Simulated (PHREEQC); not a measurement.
Consider water at 25 °C with 0.0023 mol HNO3, 0.0023 mol CuSO4 and 0.0019 mol MnSO4 per kg of water. Closed to the air; pH follows from the charge balance.

Equilibrium calculation in PHREEQC: ion-association model, wateq4f.dat.

Problem. Give the saturation index SI = log(IAP/K) of Tenorite (CuO), Chalcanthite (CuSO4:5H2O), before anything precipitates. Which could form?

Solution. Tenorite -5.04; Chalcanthite -3.02. All of them are undersaturated. (pH 2.76.)
